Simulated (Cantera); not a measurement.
Input: 1 mol HF, 0.016 mol SO₂, 2.8 mol O₂, equilibrated at 1223 K and 100000 Pa.

These are equilibrium values from Cantera (NASA tables, ideal gas, pure condensed phases), not measurements of a reactor. Candidate condensed phases: H₂O, H₂SO₄, S; 43 gas species. Kinetics and transport are ignored.

Base state: O₂ 0.734, HF 0.262, SO₂ 0.00351, SO₃ 0.000644, H₂O 4.04e-5, SO₂F₂ 4.03e-5 (mole fractions); condensed: gas only.

**Question.** What changes in the equilibrium state with this change: SO₂ from 0.016 to 0.03 mol?

**Answer.** 
```csv
species,before,after
O₂,0.734,0.731
HF,0.262,0.261
SO₂,0.00351,0.00658
SO₃,0.000644,0.00120
SO₂F₂,4.03e-5,5.50e-5
H₂O,4.04e-5,5.50e-5
```

**Question.** What changes in the equilibrium state with this change: temperature from 1223 K to 823 K?

**Answer.** 
| species | before | after |
|---|---|---|
| O₂ | 0.734 | 0.734 |
| HF | 0.262 | 0.262 |
| SO₃ | 0.000644 | 0.00360 |
| SO₂ | 0.00351 | 0.000184 |
| SO₂F₂ | 4.03e-5 | 0.000396 |
| HSO₃F | 9.98e-8 | 2.65e-5 |
| H₂O | 4.04e-5 | 0.000396 |
